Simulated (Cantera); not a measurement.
Input (Python, Cantera) and output of one run.

```python
import numpy as np
import cantera as ct

gas_names = """
    O N2O H2O2 H2O NO2
""".split()
cond_names = """
    VN(s) V2O3(s) V2O3(L) V2O4(I) V2O4(II) V2O4(L) VO(s) VO(L)
""".split()


# ... load() reads the species with a 1 bar reference pressure and builds the phases ...
species = {s.name: s for s in load("nasa_gas.yaml", gas_names) + load("nasa_condensed.yaml", cond_names)}
# Each term lists the table entries of one substance; the one whose range holds T is used.
reactions = {
    '2 VN + 4 O(g) = V2O3 + N2O(g)':
        [(-2, ['VN(s)']), (-4, ['O']), (1, ['V2O3(s)', 'V2O3(L)']), (1, ['N2O'])],
    '2 VN + 8 H2O2(g) = 8 H2O(g) + V2O4 + 2 NO2(g)':
        [(-2, ['VN(s)']), (-8, ['H2O2']), (8, ['H2O']), (1, ['V2O4(I)', 'V2O4(II)', 'V2O4(L)']), (2, ['NO2'])],
    'NO2(g) + VN = VO + N2O(g)':
        [(-1, ['NO2']), (-1, ['VN(s)']), (1, ['VO(s)', 'VO(L)']), (1, ['N2O'])],
}


def pick(names, T):
    return next(species[n] for n in names if species[n].thermo.min_temp <= T <= species[n].thermo.max_temp)


results = []
for label, terms in reactions.items():
    print(label)
    print("     T/K   dH/kJ  dS/(J/K)   dG/kJ   log10 K")
    for T in [300, 873, 898, 923, 948, 973, 998, 1023, 1048, 1073, 1098]:
        used = [(nu, pick(names, T)) for nu, names in terms]
        dH = sum(nu * s.thermo.h(T) for nu, s in used) / 1e6
        dS = sum(nu * s.thermo.s(T) for nu, s in used) / 1e3
        dG = dH - T * dS / 1e3
        logK = -dG * 1e6 / (ct.gas_constant * T * np.log(10))
        results.append((label, T, dH, dS, dG, logK, [s.name for _, s in used]))
        print(f"{T:8g} {dH:8.1f} {dS:8.1f} {dG:8.1f} {logK:8.2f}")
```

Result:

```
2 VN + 4 O(g) = V2O3 + N2O(g)
     T/K   dH/kJ  dS/(J/K)   dG/kJ   log10 K
     300  -1699.6   -400.7  -1579.4   274.99
     873  -1703.5   -409.6  -1345.8    80.52
     898  -1703.5   -409.6  -1335.6    77.69
     923  -1703.4   -409.6  -1325.4    75.00
     948  -1703.4   -409.6  -1315.1    72.46
     973  -1703.4   -409.5  -1304.9    70.05
     998  -1703.3   -409.5  -1294.6    67.76
    1023  -1703.3   -409.4  -1284.4    65.58
    1048  -1703.2   -409.4  -1274.2    63.51
    1073  -1703.1   -409.3  -1263.9    61.53
    1098  -1703.0   -409.2  -1253.7    59.64
2 VN + 8 H2O2(g) = 8 H2O(g) + V2O4 + 2 NO2(g)
     T/K   dH/kJ  dS/(J/K)   dG/kJ   log10 K
     300  -1768.5    144.0  -1811.7   315.45
     873  -1752.1    189.5  -1917.6   114.73
     898  -1752.3    189.3  -1922.3   111.82
     923  -1752.5    189.1  -1927.1   109.05
     948  -1752.7    188.9  -1931.8   106.44
     973  -1752.9    188.7  -1936.5   103.96
     998  -1753.1    188.5  -1941.2   101.60
    1023  -1753.4    188.2  -1945.9    99.36
    1048  -1753.6    188.0  -1950.6    97.22
    1073  -1753.9    187.7  -1955.3    95.19
    1098  -1754.1    187.5  -1960.0    93.24
NO2(g) + VN = VO + N2O(g)
     T/K   dH/kJ  dS/(J/K)   dG/kJ   log10 K
     300   -167.2    -18.3   -161.7    28.16
     873   -162.7     -9.7   -154.2     9.22
     898   -162.4     -9.5   -153.9     8.95
     923   -162.2     -9.2   -153.7     8.70
     948   -162.0     -9.0   -153.5     8.46
     973   -161.8     -8.8   -153.3     8.23
     998   -161.6     -8.5   -153.0     8.01
    1023   -161.3     -8.3   -152.8     7.80
    1048   -161.1     -8.1   -152.6     7.61
    1073   -160.9     -7.9   -152.4     7.42
    1098   -160.6     -7.6   -152.2     7.24
```

Cantera with NASA thermochemical tables; ideal gases at 1 bar, condensed phases pure. VN, VO: taken at fixed stoichiometry. Condensed species are held in their standard states even where they would react or evaporate.
